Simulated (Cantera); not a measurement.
Input: 1 mol acetone, 0.076 mol CO2, 1.4 mol O2, held at 1425 °C and 2400 Pa.

These are equilibrium values from Cantera (NASA tables, ideal gas, pure condensed phases), not measurements of a reactor. The feed counts by its element totals alone. The numbers say what is thermodynamically allowed, not how fast it happens.

```tsv
species	before	after
CO	0.468	0.471
H2	0.387	0.384
H2O	0.106	0.109
CO2	0.0378	0.0350
OH	8.22e-6	2.69e-5
H	0.000581	0.00143
```
Gas species are given as mole fractions.

Task: Name the change that produced these shifts.
A) acetone replaced by CH4
B) temperature from 1425 °C to 1527 °C
C) O2 from 1.4 to 0.78 mol
D) acetone replaced by C2H5OH

Result: B, temperature from 1425 °C to 1527 °C
